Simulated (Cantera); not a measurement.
Feed: 1 mol CHF3, 0.21 mol H2, held at 1200 K and 0.100 bar.

These are equilibrium values from Cantera (NASA tables, ideal gas, pure condensed phases), not measurements of a reactor. Candidate condensed phases: C, C6H6, C7H8, C8H18; 95 gas species. Gases not in the tables: C2F6 and larger saturated fluorocarbons. Rates play no part.

Base state: HF 0.782, CF4 0.218 (mole fractions); condensed: C(graphite).

Problem. What changes in the equilibrium state with this change: H2 from 0.21 to 0.41 mol?

Solution. 
```json
[
 {"species": "HF", "before": "0.782", "after": "0.861"},
 {"species": "CF4", "before": "0.218", "after": "0.139"},
 {"species": "C(graphite), mol", "before": "0.605", "after": "0.705"}
]
```

Problem. What changes in the equilibrium state with this change: CHF3 replaced by CF4?

Solution. 
```csv
species,before,after
CF4,0.218,0.681
HF,0.782,0.319
"C(graphite), mol",0.605,0.105
```
